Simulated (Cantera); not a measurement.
A perfectly stirred reactor is fed with C2H4 : O2 : N2 = 1 : 3 : 17.7 (molar parts), equivalence ratio 1.0, at 1.58 atm; it is adiabatic with a 675 K inlet, and is followed from long to short residence time, starting on the burning branch (τ in s: 0.099, 0.042, 0.018, 0.0078, 0.0033, 0.0014, 0.00061, 0.00026, 0.00011, 4.7e-05, 2e-05, 8.6e-06).

Computed with Cantera and GRI-Mech 3.0 (53 species, 325 reactions). GRI-Mech 3.0 was tuned for natural gas; its chemistry of ethylene as a main component is partial and can be far from experiment.

Task: What does this change do: pressure from 1.58 atm to 0.296 atm?

Result: 
```tsv
quantity	before	after
blow-out, bracketed by the residence times tried	burning at 47.0 µs, out at 20.0 µs	burning at 0.260 ms, out at 0.110 ms
x(C2H4) at τ = 99.0 ms	1.35e-6	2.58e-6
x(O2) at τ = 99.0 ms	0.00501	0.0106
x(H2O) at τ = 99.0 ms	0.0882	0.0830
x(CO2) at τ = 99.0 ms	0.0816	0.0712
x(NO) at τ = 99.0 ms	0.000802	0.000587
x(C2H4) at τ = 0.610 ms	4.97e-5	0.000176
x(O2) at τ = 0.610 ms	0.0159	0.0240
x(H2O) at τ = 0.610 ms	0.0779	0.0690
x(CO2) at τ = 0.610 ms	0.0622	0.0496
x(NO) at τ = 0.610 ms	0.000149	3.88e-5
```
